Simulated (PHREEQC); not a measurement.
**Leach liquor**

Solution (20 °C): 0.14 mol/kgw H2SO4, 0.12 mol/kgw MnSO4 and 5.7e-05 mol/kgw Fe2(SO4)3. Closed to the air; pH follows from the charge balance.

Computed with PHREEQC (ion-association model, phreeqc.dat).

Q: Give the saturation index SI = log(IAP/K) of Hematite (Fe2O3), Goethite (FeOOH), before anything precipitates. Which could form?

A: Hematite -3.31; Goethite -2.65. All of them are undersaturated. (pH 1.02.)
